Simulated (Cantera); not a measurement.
Standard-state values (1 bar) from the NASA 1993 polynomials, evaluated with Cantera. Values are per mole of reaction as written; species without (g) are pure solids or liquids, kept so even where they would boil at 1 bar.

2 N2O(g) + 4 Cr2N = O2(g) + 8 CrN, with ΔH° = -599.2 kJ and ΔS° = -196.2 J/K at 300 K.

### Question
How far is the shortcut ΔG° ≈ ΔH°(300 K) − T·ΔS°(300 K) from the full temperature-dependent value at 650, 750, 850, 950, 1050, 1150, 1250, 1350, 1450, 1550, 1650 K?

### Answer
```json
[
 {"T (K)": "650", "shortcut (kJ)": "-471.7", "full (kJ)": "-480.0", "difference (kJ)": "8.3", "difference in log10 K": "-0.67"},
 {"T (K)": "750", "shortcut (kJ)": "-452.1", "full (kJ)": "-463.8", "difference (kJ)": "11.7", "difference in log10 K": "-0.82"},
 {"T (K)": "850", "shortcut (kJ)": "-432.4", "full (kJ)": "-447.7", "difference (kJ)": "15.2", "difference in log10 K": "-0.94"},
 {"T (K)": "950", "shortcut (kJ)": "-412.8", "full (kJ)": "-431.5", "difference (kJ)": "18.7", "difference in log10 K": "-1.03"},
 {"T (K)": "1050", "shortcut (kJ)": "-393.2", "full (kJ)": "-415.3", "difference (kJ)": "22.1", "difference in log10 K": "-1.10"},
 {"T (K)": "1150", "shortcut (kJ)": "-373.6", "full (kJ)": "-398.9", "difference (kJ)": "25.4", "difference in log10 K": "-1.15"},
 {"T (K)": "1250", "shortcut (kJ)": "-353.9", "full (kJ)": "-382.4", "difference (kJ)": "28.4", "difference in log10 K": "-1.19"},
 {"T (K)": "1350", "shortcut (kJ)": "-334.3", "full (kJ)": "-365.5", "difference (kJ)": "31.2", "difference in log10 K": "-1.21"},
 {"T (K)": "1450", "shortcut (kJ)": "-314.7", "full (kJ)": "-348.4", "difference (kJ)": "33.7", "difference in log10 K": "-1.21"},
 {"T (K)": "1550", "shortcut (kJ)": "-295.1", "full (kJ)": "-331.0", "difference (kJ)": "35.9", "difference in log10 K": "-1.21"},
 {"T (K)": "1650", "shortcut (kJ)": "-275.4", "full (kJ)": "-313.2", "difference (kJ)": "37.8", "difference in log10 K": "-1.20"}
]
```
The shortcut ignores the heat-capacity change of the reaction.
